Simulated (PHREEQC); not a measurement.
Part of a PHREEQC output (ion-association model, phreeqc.dat) (species under 1e-09 mol/kgw left out):

```
Initial solution 1.

-----------------------------Solution composition------------------------------

	Elements           Molality       Moles

	Cl                3.000e-02   3.000e-02
	Li                6.200e-04   6.200e-04
	Mn(2)             5.400e-05   5.400e-05
	S(6)              3.640e-04   3.640e-04

----------------------------Description of solution----------------------------

                                       pH  =   1.590      Charge balance
                                       pe  =   4.000
    Specific Conductance (µS/cm,  65°C)  = 23149
                        Density (g/cm³)  =   0.98113
                               Volume (L)  =   1.02040
                        Activity of water  =   0.999
                 Ionic strength (mol/kgw)  =   3.056e-02
                       Mass of water (kg)  =   1.000e+00
                 Total alkalinity (eq/kg)  =  -3.000e-02
                       Temperature (°C)  =  65.00
                  Electrical balance (eq)  =  -1.176e-12
 Percent error, 100*(Cat-|An|)/(Cat+|An|)  =  -0.00
                               Iterations  =   9
                                  Total H  = 1.110424e+02
                                  Total O  = 5.550767e+01

----------------------------Distribution of species----------------------------

                                               Log       Log       Log    mole V
   Species          Molality    Activity  Molality  Activity     Gamma  cm³/mol

   H+              2.971e-02   2.569e-02    -1.527    -1.590    -0.063      0.00
   H2O             5.551e+01   9.990e-01     1.744    -0.000     0.000     18.37
Cl            3.000e-02
   Cl-             3.000e-02   2.501e-02    -1.523    -1.602    -0.079     18.12
   MnCl+           3.164e-06   2.665e-06    -5.500    -5.574    -0.075      1.28
   MnCl2           2.889e-08   2.909e-08    -7.539    -7.536     0.003     54.70
Li            6.200e-04
   Li+             6.199e-04   5.260e-04    -3.208    -3.279    -0.071     -2.12
   LiSO4-          9.882e-08   8.322e-08    -7.005    -7.080    -0.075     (0)
Mn(2)         5.400e-05
   Mn+2            5.048e-05   2.616e-05    -4.297    -4.582    -0.285    -19.40
   MnCl+           3.164e-06   2.665e-06    -5.500    -5.574    -0.075      1.28
   MnSO4           3.281e-07   3.305e-07    -6.484    -6.481     0.003     11.30
   MnCl2           2.889e-08   2.909e-08    -7.539    -7.536     0.003     54.70
S(6)          3.640e-04
   HSO4-           2.913e-04   2.439e-04    -3.536    -3.613    -0.077     41.58
   SO4-2           7.226e-05   3.625e-05    -4.141    -4.441    -0.300     16.64
   MnSO4           3.281e-07   3.305e-07    -6.484    -6.481     0.003     11.30
   LiSO4-          9.882e-08   8.322e-08    -7.005    -7.080    -0.075     (0)

------------------------------Saturation indices-------------------------------

  Phase               SI** log IAP   log K(338 K,   1 atm)

  H2(g)           -11.34    -14.48   -3.14  H2
  H2O(g)           -0.61     -0.00    0.61  H2O
  Hausmannite     -45.33      6.97   52.30  Mn3O4
  Manganite       -21.15      4.19   25.34  MnOOH
  O2(g)           -48.95    -52.03   -3.08  O2
  Pyrochroite     -16.60     -1.40   15.20  Mn(OH)2
  Pyrolusite      -25.96      9.78   35.73  MnO2:H2O

**For a gas, SI = log10(fugacity). Fugacity = pressure * phi / 1 atm.
  For ideal gases, phi = 1.
```

Question: What share of the S does its main species hold, and what mean charge does dissolved S carry?

Answer: HSO4- holds 80 % of the S; over all its species the charge per S is -1.20.

Precipitation was switched off in this run. Complexes and solids missing from the database can't appear. Constants without temperature data keep their 25 °C values here. Rows of some solids may be left out of the saturation table. The pe isn't typed and stays at its default of 4, so the indices of metals, sulfur and redox gases mean little. Solids whose constants lack an enthalpy keep their 25 °C log K in the table.
